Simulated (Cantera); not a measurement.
Input: 1 mol CH₂F₂, 0.23 mol F₂, 0.99 mol H₂, at 3523.15 K and 3.30 Pa.

Cantera equilibrium calculation (NASA polynomials, part measured and part estimated; ideal gas, pure solids and liquids). Candidate condensed phases: C, C₆H₆, C₇H₈, C₈H₁₈; 95 gas species. Rates play no part.

Base state: H 0.535, F 0.330, C 0.134, HF 0.00108, C₂ 0.000192, CF 0.000120, H₂ 2.44e-5 (mole fractions); condensed: gas only.

Problem. What changes in the equilibrium state with this change: CH₂F₂ replaced by CHF₃?

Solution. 
```tsv
species	before	after
F	0.330	0.464
H	0.535	0.400
C	0.134	0.134
HF	0.00108	0.00114
H₂	2.44e-5	1.36e-5
CF	0.000120	0.000170
C₂	0.000192	0.000192
```

Problem. What changes in the equilibrium state with this change: temperature from 3523.15 K to 3000 K?

Solution. 
```csv
species,before,after
H,0.535,0.527
F,0.330,0.310
C,0.134,0.116
HF,0.00108,0.0349
C₃,2.16e-6,0.00403
C₂H,6.26e-8,3.19e-5
C₂,0.000192,0.00544
```
